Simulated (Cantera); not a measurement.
Input (Python, Cantera) and output of one run.

```python
import numpy as np
import cantera as ct

gas_names = [...]  # 113 gases of nasa_gas.yaml made of C, F, H, Si
cond_names = """
    C(gr) C6H6(L) C7H8(L) C8H18(L),n-octa Si(cr) Si(L) SiC(b)
""".split()


# ... load() reads the species with a 1 bar reference pressure and builds the phases ...
atoms = {
    'SiF4': {'Si': 1, 'F': 4},
    'C2H4': {'C': 2, 'H': 4},
    'H2': {'H': 2},
}
top_T = {'C(gr)': 4500, 'SiC(b)': 3050}  # K; cautious upper limits of use, not melting points


# ... equilibrate(T, P, feed) seeds the gas with the atoms and calls Mixture.equilibrate('TP', solver="gibbs", rtol=1e-10, max_steps=50000) ...
results = []
P = 100000  # Pa
for T in [1348, 1448, 1548, 1648, 1748, 1848, 1948, 2048, 2148, 2248, 2348, 2448, 2548]:
    for m in [1.3, 2.4, 4.7, 9, 17, 33, 63, 120, 230, 450, 860, 1600]:
        feed = {'SiF4': 1, 'C2H4': 0.99, 'H2': m}  # mol
        mix = equilibrate(T, P, feed)
        results.append((T, P, feed, dict(zip(mix.species_names, mix.species_moles))))

for T, P, feed, n in results:
    print(f"{T:7g} {feed['H2']:10.4g}  " + (" + ".join(c for c in cond_names if n.get(c, 0) > 1e-12) or "gas only"))
```

Result:

```
   1348        1.3  C(gr)
   1348        2.4  C(gr)
   1348        4.7  C(gr)
   1348          9  C(gr)
   1348         17  C(gr)
   1348         33  C(gr)
   1348         63  C(gr)
   1348        120  C(gr) + SiC(b)
   1348        230  C(gr) + SiC(b)
   1348        450  SiC(b)
   1348        860  SiC(b)
   1348       1600  SiC(b)
   1448        1.3  C(gr)
   1448        2.4  C(gr)
   1448        4.7  C(gr)
   1448          9  C(gr)
   1448         17  C(gr)
   1448         33  C(gr) + SiC(b)
   1448         63  C(gr) + SiC(b)
   1448        120  C(gr) + SiC(b)
   1448        230  C(gr) + SiC(b)
   1448        450  C(gr) + SiC(b)
   1448        860  SiC(b)
   1448       1600  SiC(b)
   1548        1.3  C(gr)
   1548        2.4  C(gr)
   1548        4.7  C(gr)
   1548          9  C(gr)
   1548         17  C(gr)
   1548         33  C(gr) + SiC(b)
   1548         63  C(gr) + SiC(b)
   1548        120  C(gr) + SiC(b)
   1548        230  C(gr) + SiC(b)
   1548        450  C(gr) + SiC(b)
   1548        860  SiC(b)
   1548       1600  SiC(b)
   1648        1.3  C(gr)
   1648        2.4  C(gr)
   1648        4.7  C(gr)
   1648          9  C(gr)
   1648         17  C(gr) + SiC(b)
   1648         33  C(gr) + SiC(b)
   1648         63  C(gr) + SiC(b)
   1648        120  C(gr) + SiC(b)
   1648        230  C(gr) + SiC(b)
   1648        450  C(gr) + SiC(b)
   1648        860  C(gr) + SiC(b)
   1648       1600  SiC(b)
   1748        1.3  C(gr)
   1748        2.4  C(gr)
   1748        4.7  C(gr)
   1748          9  C(gr)
   1748         17  C(gr) + SiC(b)
   1748         33  C(gr) + SiC(b)
   1748         63  C(gr) + SiC(b)
   1748        120  C(gr) + SiC(b)
   1748        230  C(gr) + SiC(b)
   1748        450  C(gr) + SiC(b)
   1748        860  C(gr) + SiC(b)
   1748       1600  SiC(b)
   1848        1.3  C(gr)
   1848        2.4  C(gr)
   1848        4.7  C(gr)
   1848          9  C(gr)
   1848         17  C(gr) + SiC(b)
   1848         33  C(gr) + SiC(b)
   1848         63  C(gr) + SiC(b)
   1848        120  C(gr) + SiC(b)
   1848        230  C(gr) + SiC(b)
   1848        450  C(gr) + SiC(b)
   1848        860  C(gr) + SiC(b)
   1848       1600  SiC(b)
   1948        1.3  C(gr)
   1948        2.4  C(gr)
   1948        4.7  C(gr)
   1948          9  C(gr)
   1948         17  C(gr) + SiC(b)
   1948         33  C(gr) + SiC(b)
   1948         63  C(gr) + SiC(b)
   1948        120  C(gr) + SiC(b)
   1948        230  C(gr) + SiC(b)
   1948        450  C(gr) + SiC(b)
   1948        860  SiC(b)
   1948       1600  SiC(b)
   2048        1.3  C(gr)
   2048        2.4  C(gr)
   2048        4.7  C(gr)
   2048          9  C(gr)
   2048         17  C(gr) + SiC(b)
   2048         33  C(gr) + SiC(b)
   2048         63  C(gr) + SiC(b)
   2048        120  C(gr) + SiC(b)
   2048        230  C(gr) + SiC(b)
   2048        450  C(gr) + SiC(b)
   2048        860  SiC(b)
   2048       1600  SiC(b)
   2148        1.3  C(gr)
   2148        2.4  C(gr)
   2148        4.7  C(gr)
   2148          9  C(gr)
   2148         17  C(gr)
   2148         33  C(gr) + SiC(b)
   2148         63  C(gr) + SiC(b)
   2148        120  C(gr) + SiC(b)
   2148        230  C(gr) + SiC(b)
   2148        450  SiC(b)
   2148        860  SiC(b)
   2148       1600  SiC(b)
   2248        1.3  C(gr)
   2248        2.4  C(gr)
   2248        4.7  C(gr)
   2248          9  C(gr)
   2248         17  C(gr)
   2248         33  C(gr) + SiC(b)
   2248         63  C(gr) + SiC(b)
   2248        120  C(gr) + SiC(b)
   2248        230  SiC(b)
   2248        450  SiC(b)
   2248        860  SiC(b)
   2248       1600  SiC(b)
   2348        1.3  C(gr)
   2348        2.4  C(gr)
   2348        4.7  C(gr)
   2348          9  C(gr)
   2348         17  C(gr)
   2348         33  C(gr) + SiC(b)
   2348         63  C(gr) + SiC(b)
   2348        120  C(gr) + SiC(b)
   2348        230  SiC(b)
   2348        450  SiC(b)
   2348        860  gas only
   2348       1600  gas only
   2448        1.3  C(gr)
   2448        2.4  C(gr)
   2448        4.7  C(gr)
   2448          9  C(gr)
   2448         17  C(gr)
   2448         33  C(gr) + SiC(b)
   2448         63  C(gr) + SiC(b)
   2448        120  SiC(b)
   2448        230  SiC(b)
   2448        450  gas only
   2448        860  gas only
   2448       1600  gas only
   2548        1.3  C(gr)
   2548        2.4  C(gr)
   2548        4.7  C(gr)
   2548          9  C(gr)
   2548         17  C(gr)
   2548         33  C(gr)
   2548         63  C(gr)
   2548        120  gas only
   2548        230  gas only
   2548        450  gas only
   2548        860  gas only
   2548       1600  gas only
```

Cantera equilibrium calculation (NASA polynomials, part measured and part estimated; ideal gas, pure solids and liquids). The tables' values for SiF2, SiF3 are old estimates.
